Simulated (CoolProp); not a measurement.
The fluid at 298.15 K and 15.4 MPa is throttled through a valve to 1.01 MPa with no heat exchange. The same conditions are run with several fluids, on thermodynamics alone (safety and materials aside).

The numbers come from the reference Helmholtz-energy equation of state of each fluid (m-xylene: Zhou 2012; R1234yf: Lemmon 2022; n-hexane: Thol 2019; propylene glycol: Eisenbach 2021; 1,2-dichloroethane: Thol 2015) in CoolProp.

| fluid | temperature change (K) | final density (kg/m³) |
|---|---|---|
| m-xylene | [?] | [?] |
| R1234yf | [?] | 1090 |
| n-hexane | +5.9 | [?] |
| propylene glycol | [?] | 1030 |
| 1,2-dichloroethane | +5.9 | [?] |

Task: Fill in the missing entries.

Result: 
- m-xylene, temperature change (K): +6.9
- m-xylene, final density (kg/m³): 855
- R1234yf, temperature change (K): +1.8
- n-hexane, final density (kg/m³): 651
- propylene glycol, temperature change (K): +4.4
- 1,2-dichloroethane, final density (kg/m³): 1240
